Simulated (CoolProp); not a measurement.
The fluid at 293.15 K and 0.0111 MPa is compressed adiabatically to 0.0673 MPa with isentropic efficiency 0.9. The same conditions are run with several fluids, on thermodynamics alone (safety and materials aside).

Model: reference Helmholtz-energy equation of state of each fluid (tetrahydrofuran: Fiedler 2023; fluoroethane (R161): Wu 2012; R1234ze(E): Thol 2016; isobutene: Lemmon 2005; cyclopropane: Polt 1992), in CoolProp. The equations of Platzer and Polt are older, rougher fits.

Task: Rank tetrahydrofuran, fluoroethane (R161), R1234ze(E), isobutene, cyclopropane by work (kJ/kg), highest first.

Result: cyclopropane (131), fluoroethane (R161) (114), isobutene (94.0), tetrahydrofuran (73.8), R1234ze(E) (45.9)

```
fluid                final temperature (K)  final density (kg/m³)
-------------------  ---------------------  ---------------------
tetrahydrofuran                      357.3                   1.66
fluoroethane (R161)                  378.3                   1.03
R1234ze(E)                           344.5                   2.71
isobutene                            350.0                   1.31
cyclopropane                         380.3                  0.900
```
